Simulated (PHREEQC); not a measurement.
PHREEQC input (ion-association model, wateq4f.dat):

```
SOLUTION 1
  temp 35
  units mmol/kgw
  pH 3.41
  pe 9.8
  Na 3.6
  K 6.7
  Ca 6.59
  Mg 3.31
  Cl 2.4
  S(6) 14.1
  Pb 0.00711
  B 0.0388
  O(0) 0.52
  Zn 0.136
  Fe(3) 0.373
END
```

Output (species under 1e-12 mol/kgw left out):

```
Initial solution 1.

-----------------------------Solution composition------------------------------

	Elements           Molality       Moles

	B                 3.880e-05   3.880e-05
	Ca                6.590e-03   6.590e-03
	Cl                2.400e-03   2.400e-03
	Fe(3)             3.730e-04   3.730e-04
	K                 6.700e-03   6.700e-03
	Mg                3.310e-03   3.310e-03
	Na                3.600e-03   3.600e-03
	O(0)              5.200e-04   5.200e-04
	Pb                7.110e-06   7.110e-06
	S(6)              1.410e-02   1.410e-02
	Zn                1.360e-04   1.360e-04

----------------------------Description of solution----------------------------

                                       pH  =   3.410
                                       pe  =   9.800
                        Activity of water  =   0.999
                 Ionic strength (mol/kgw)  =   3.920e-02
                       Mass of water (kg)  =   1.000e+00
                 Total alkalinity (eq/kg)  =  -1.189e-03
                       Temperature (°C)  =  35.00
                  Electrical balance (eq)  =   1.348e-03
 Percent error, 100*(Cat-|An|)/(Cat+|An|)  =   2.93
                               Iterations  =   8
                                  Total H  = 1.110136e+02
                                  Total O  = 5.556354e+01

---------------------------------Redox couples---------------------------------

	Redox couple             pe  Eh (volts)

	O(-2)/O(0)          16.4133      1.0035

----------------------------Distribution of species----------------------------

                                               Log       Log       Log    mole V
   Species          Molality    Activity  Molality  Activity     Gamma  cm³/mol

   H+              4.516e-04   3.890e-04    -3.345    -3.410    -0.065      0.00
   OH-             6.396e-11   5.275e-11   -10.194   -10.278    -0.084     (0)
   H2O             5.551e+01   9.994e-01     1.744    -0.000     0.000     18.12
B             3.880e-05
   H3BO3           3.880e-05   3.915e-05    -4.411    -4.407     0.004     (0)
   H2BO3-          8.468e-11   6.909e-11   -10.072   -10.161    -0.088     (0)
Ca            6.590e-03
   Ca+2            4.368e-03   2.172e-03    -2.360    -2.663    -0.303     (0)
   CaSO4           2.215e-03   2.235e-03    -2.655    -2.651     0.004     (0)
   CaHSO4+         7.014e-06   5.838e-06    -5.154    -5.234    -0.080     (0)
   CaOH+           1.098e-12   9.259e-13   -11.960   -12.033    -0.074     (0)
Cl            2.400e-03
   Cl-             2.399e-03   1.981e-03    -2.620    -2.703    -0.083     (0)
   ZnCl+           4.123e-07   3.418e-07    -6.385    -6.466    -0.081     (0)
   FeCl+2          3.211e-07   1.573e-07    -6.493    -6.803    -0.310     (0)
   PbCl+           1.724e-07   1.435e-07    -6.763    -6.843    -0.080     (0)
   FeCl2+          1.231e-09   1.025e-09    -8.910    -8.989    -0.080     (0)
   ZnCl2           7.306e-10   7.372e-10    -9.136    -9.132     0.004     (0)
   PbCl2           3.728e-10   3.762e-10    -9.429    -9.425     0.004     (0)
   ZnOHCl          6.986e-12   7.050e-12   -11.156   -11.152     0.004     (0)
   ZnCl3-          2.095e-12   1.737e-12   -11.679   -11.760    -0.081     (0)
Fe(3)         3.730e-04
   FeSO4+          1.480e-04   1.238e-04    -3.830    -3.907    -0.077     (0)
   FeOH+2          1.158e-04   5.672e-05    -3.936    -4.246    -0.310     (0)
   Fe(OH)2+        8.295e-05   6.964e-05    -4.081    -4.157    -0.076     (0)
   Fe(SO4)2-       1.593e-05   1.326e-05    -4.798    -4.877    -0.080     (0)
   Fe+3            7.398e-06   1.935e-06    -5.131    -5.713    -0.583     (0)
   Fe2(OH)2+4      1.094e-06   5.805e-08    -5.961    -7.236    -1.275     (0)
   FeCl+2          3.211e-07   1.573e-07    -6.493    -6.803    -0.310     (0)
   FeHSO4+2        2.722e-07   1.306e-07    -6.565    -6.884    -0.319     (0)
   Fe(OH)3         3.482e-08   3.514e-08    -7.458    -7.454     0.004     (0)
   Fe3(OH)4+5      3.400e-08   3.459e-10    -7.469    -9.461    -1.993     (0)
   FeCl2+          1.231e-09   1.025e-09    -8.910    -8.989    -0.080     (0)
K             6.700e-03
   K+              6.451e-03   5.328e-03    -2.190    -2.273    -0.083     (0)
   KSO4-           2.488e-04   2.089e-04    -3.604    -3.680    -0.076     (0)
Mg            3.310e-03
   Mg+2            1.933e-03   9.806e-04    -2.714    -3.008    -0.295     (0)
   MgSO4           1.377e-03   1.390e-03    -2.861    -2.857     0.004     (0)
   MgOH+           2.587e-11   2.191e-11   -10.587   -10.659    -0.072     (0)
Na            3.600e-03
   Na+             3.512e-03   2.931e-03    -2.454    -2.533    -0.079     (0)
   NaSO4-          8.768e-05   7.361e-05    -4.057    -4.133    -0.076     (0)
O(0)          5.200e-04
   O2              2.600e-04   2.624e-04    -3.585    -3.581     0.004     (0)
Pb            7.110e-06
   PbSO4           3.759e-06   3.793e-06    -5.425    -5.421     0.004     (0)
   Pb+2            2.982e-06   1.431e-06    -5.525    -5.844    -0.319     (0)
   Pb(SO4)2-2      1.955e-07   9.381e-08    -6.709    -7.028    -0.319     (0)
   PbCl+           1.724e-07   1.435e-07    -6.763    -6.843    -0.080     (0)
   PbCl2           3.728e-10   3.762e-10    -9.429    -9.425     0.004     (0)
   PbOH+           8.614e-11   7.170e-11   -10.065   -10.144    -0.080     (0)
S(6)          1.410e-02
   SO4-2           9.654e-03   4.712e-03    -2.015    -2.327    -0.311     (0)
   CaSO4           2.215e-03   2.235e-03    -2.655    -2.651     0.004     (0)
   MgSO4           1.377e-03   1.390e-03    -2.861    -2.857     0.004     (0)
   HSO4-           2.685e-04   2.236e-04    -3.571    -3.651    -0.079     (0)
   KSO4-           2.488e-04   2.089e-04    -3.604    -3.680    -0.076     (0)
   FeSO4+          1.480e-04   1.238e-04    -3.830    -3.907    -0.077     (0)
   NaSO4-          8.768e-05   7.361e-05    -4.057    -4.133    -0.076     (0)
   ZnSO4           4.933e-05   4.978e-05    -4.307    -4.303     0.004     (0)
   Fe(SO4)2-       1.593e-05   1.326e-05    -4.798    -4.877    -0.080     (0)
   CaHSO4+         7.014e-06   5.838e-06    -5.154    -5.234    -0.080     (0)
   PbSO4           3.759e-06   3.793e-06    -5.425    -5.421     0.004     (0)
   Zn(SO4)2-2      3.688e-06   1.770e-06    -5.433    -5.752    -0.319     (0)
   FeHSO4+2        2.722e-07   1.306e-07    -6.565    -6.884    -0.319     (0)
   Pb(SO4)2-2      1.955e-07   9.381e-08    -6.709    -7.028    -0.319     (0)
Zn            1.360e-04
   Zn+2            8.257e-05   4.183e-05    -4.083    -4.379    -0.295     (0)
   ZnSO4           4.933e-05   4.978e-05    -4.307    -4.303     0.004     (0)
   Zn(SO4)2-2      3.688e-06   1.770e-06    -5.433    -5.752    -0.319     (0)
   ZnCl+           4.123e-07   3.418e-07    -6.385    -6.466    -0.081     (0)
   ZnCl2           7.306e-10   7.372e-10    -9.136    -9.132     0.004     (0)
   ZnOH+           2.949e-10   2.454e-10    -9.530    -9.610    -0.080     (0)
   ZnOHCl          6.986e-12   7.050e-12   -11.156   -11.152     0.004     (0)
   ZnCl3-          2.095e-12   1.737e-12   -11.679   -11.760    -0.081     (0)

------------------------------Saturation indices-------------------------------

  Phase               SI** log IAP   log K(308 K,   1 atm)

  Anglesite        -0.43     -8.17   -7.74  PbSO4
  Bianchite        -4.94     -6.71   -1.77  ZnSO4:6H2O
  Brucite         -12.38      3.81   16.20  Mg(OH)2
  Cotunnite        -6.61    -11.25   -4.64  PbCl2
  Epsomite         -3.26     -5.34   -2.07  MgSO4:7H2O
  Fe(OH)2.7Cl.3     5.72      2.68   -3.04  Fe(OH)2.7Cl0.3
  Fe(OH)3(a)       -0.38      4.52    4.89  Fe(OH)3
  Goethite          5.86      4.52   -1.34  FeOOH
  Goslarite        -4.83     -6.71   -1.88  ZnSO4:7H2O
  Gypsum           -0.40     -4.99   -4.59  CaSO4:2H2O
  H2(g)           -26.42    -29.61   -3.19  H2
  H2O(g)           -1.26     -0.00    1.26  H2O
  Halite           -6.84     -5.24    1.60  NaCl
  Hematite         13.77      9.03   -4.74  Fe2O3
  Jarosite(ss)      5.99     -3.84   -9.83  (K0.77Na0.03H0.2)Fe3(SO4)2(OH)6
  Jarosite-K        6.35     -3.61   -9.95  KFe3(SO4)2(OH)6
  Jarosite-Na       2.27     -3.87   -6.14  NaFe3(SO4)2(OH)6
  JarositeH         1.96     -4.75   -6.70  (H3O)Fe3(SO4)2(OH)6
  Larnakite        -6.76     -7.20   -0.43  PbO:PbSO4
  Litharge        -11.35      0.98   12.33  PbO
  Maghemite         2.65      9.03    6.39  Fe2O3
  Massicot        -11.54      0.98   12.51  PbO
  Minium          -41.90     29.35   71.25  Pb3O4
  Mirabilite       -6.73     -7.40   -0.66  Na2SO4:10H2O
  O2(g)            -0.62     -3.58   -2.96  O2
  Pb(BO2)2        -15.31     -7.84    7.47  Pb(BO2)2
  Pb(OH)2          -6.84      0.98    7.82  Pb(OH)2
  Pb2O(OH)2       -24.25      1.95   26.20  PbO:Pb(OH)2
  Pb2O3           -32.67     28.37   61.04  Pb2O3
  Pb3O2SO4        -16.13     -6.22    9.91  PbSO4:2PbO
  Pb4(OH)6SO4     -26.35     -5.25   21.10  Pb4(OH)6SO4
  Pb4O3SO4        -26.51     -5.24   21.27  PbSO4:3PbO
  PbMetal         -29.72    -25.44    4.28  Pb
  PbO:0.3H2O      -12.00      0.98   12.98  PbO:0.33H2O
  Plattnerite     -20.22     27.40   47.62  PbO2
  Portlandite     -17.91      4.16   22.06  Ca(OH)2
  Thenardite       -7.20     -7.39   -0.19  Na2SO4
  Zincite(c)       -8.18      2.44   10.62  ZnO
  Zincosite        -9.26     -6.71    2.55  ZnSO4
  Zn(OH)2-a       -10.01      2.44   12.45  Zn(OH)2
  Zn(OH)2-b        -9.31      2.44   11.75  Zn(OH)2
  Zn(OH)2-c        -9.76      2.44   12.20  Zn(OH)2
  Zn(OH)2-e        -9.06      2.44   11.50  Zn(OH)2
  Zn(OH)2-g        -9.27      2.44   11.71  Zn(OH)2
  Zn2(OH)2SO4     -11.76     -4.26    7.50  Zn2(OH)2SO4
  Zn2(OH)3Cl      -16.43     -1.23   15.20  Zn2(OH)3Cl
  Zn3O(SO4)2      -28.51    -10.97   17.55  ZnO:2ZnSO4
  Zn4(OH)6SO4     -27.78      0.62   28.40  Zn4(OH)6SO4
  Zn5(OH)8Cl2     -38.52     -0.02   38.50  Zn5(OH)8Cl2
  ZnCl2           -16.40     -9.78    6.61  ZnCl2
  ZnMetal         -48.86    -23.98   24.88  Zn
  ZnO(a)           -8.87      2.44   11.31  ZnO
  ZnSO4:H2O        -5.88     -6.71   -0.82  ZnSO4:H2O

**For a gas, SI = log10(fugacity). Fugacity = pressure * phi / 1 atm.
  For ideal gases, phi = 1.
```

Precipitation was switched off in this run. Examples of supersaturated solids here: Jarosite-K, Jarosite-Na. Others may be too. Rows of some solids may be left out of the saturation table. Solids whose constants lack an enthalpy keep their 25 °C log K in the table.
